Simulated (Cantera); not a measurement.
An isothermal, constant-pressure homogeneous reactor starts with 0.489 % C2H4, 0.333 % O2, 97.8 % N2, 1.37 % CH4, equivalence ratio 13, at 1550 K and 1.40 bar.

Computed with Cantera and GRI-Mech 3.0 (53 species, 325 reactions). GRI-Mech 3.0 was tuned for natural gas; its chemistry of ethylene as a main component is partial and can be far from experiment. GRI-Mech 3.0 stops at C3 and has no aromatics, soot or wall deposition, so with more carbon than oxygen in the feed, carbon stays in small species such as C2H2 where larger ones or solid carbon would form.

One state of this run: x C2H4 = 5.00e-5; x O2 = <1e-12; x C2H = 4.02e-9; x NO = 6.20e-10; x CH2CO = 3.15e-7; x H2O2 = <1e-12. x: mole fraction; the columns are a selection and need not sum to one.

Task: Which value of t (s) does it belong to?
(A) 3.00
(B) 3.00e-6
(C) 6.46e-5
(D) 0.00646

Result: A, 3.00
